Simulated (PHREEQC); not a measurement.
A solution holds 0.058 mol/kgw KH2PO4, 0.0064 mol/kgw HF and 0.023 mol/kgw NiSO4, at 20 °C. Closed to the air; pH follows from the charge balance.

Computed with PHREEQC (ion-association model, wateq4f.dat).

**Question.** Give the saturation index SI = log(IAP/K) of Morenosite (NiSO4:7H2O), Ni3(PO4)2 (Ni3(PO4)2), before anything precipitates. Which could form?

**Answer.** Morenosite -2.11; Ni3(PO4)2 -4.33. All of them are undersaturated. (pH 3.25.)

H3PO4, which wateq4f.dat lacks, is added to it with the constant of phreeqc.dat. The database has no phosphate complexes of Ni.
